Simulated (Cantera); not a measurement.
Cantera with NASA thermochemical tables; ideal gases at 1 bar, condensed phases pure. Values are per mole of reaction as written; species without (g) are pure solids or liquids, kept so even where they would boil at 1 bar.

Question: Between 300 and 1175 K, where is each reaction favourable under standard conditions?
- Ti3O5 + 2 Ti = 5 TiO(g)
- 6 N(g) + Ti2O3 = 2 Ti + 3 N2O(g)

Answer: 
- Ti3O5 + 2 Ti = 5 TiO(g): ΔG° is 2438 kJ at 300 K and 1652 kJ at 1175 K; it stays positive (K < 1). ΔH° is 2645 kJ and ΔS° 845 J/K at 1175 K.
- 6 N(g) + Ti2O3 = 2 Ti + 3 N2O(g): ΔG° is -988 kJ at 300 K and -702 kJ at 1175 K; it stays negative (K > 1). ΔH° is -1108 kJ and ΔS° -345 J/K at 1175 K.
